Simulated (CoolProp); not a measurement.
The fluid at 325.72 K and 0.137 MPa is compressed adiabatically to 0.574 MPa with isentropic efficiency 0.75. The same conditions are run with several fluids, on thermodynamics alone (safety and materials aside).

Values from CoolProp's reference Helmholtz-energy equation of state of each fluid (carbonyl sulfide: Lemmon 2006; R1233zd(E): Akasaka 2022; isobutene: Lemmon 2005; CF3OCH3 (HFE-143m): Akasaka 2012; R236FA: Pan 2012).

**Question.** Rank carbonyl sulfide, R1233zd(E), isobutene, CF3OCH3 (HFE-143m), R236FA by work (kJ/kg), highest first.

**Answer.** carbonyl sulfide (97.4), isobutene (93.6), CF3OCH3 (HFE-143m) (52.9), R1233zd(E) (39.2), R236FA (33.6)

| fluid | final temperature (K) | final density (kg/m³) |
|---|---|---|
| carbonyl sulfide | 457.0 | 9.23 |
| R1233zd(E) | 377.8 | 26.6 |
| isobutene | 382.3 | 10.9 |
| CF3OCH3 (HFE-143m) | 382.2 | 19.2 |
| R236FA | 368.2 | 31.3 |
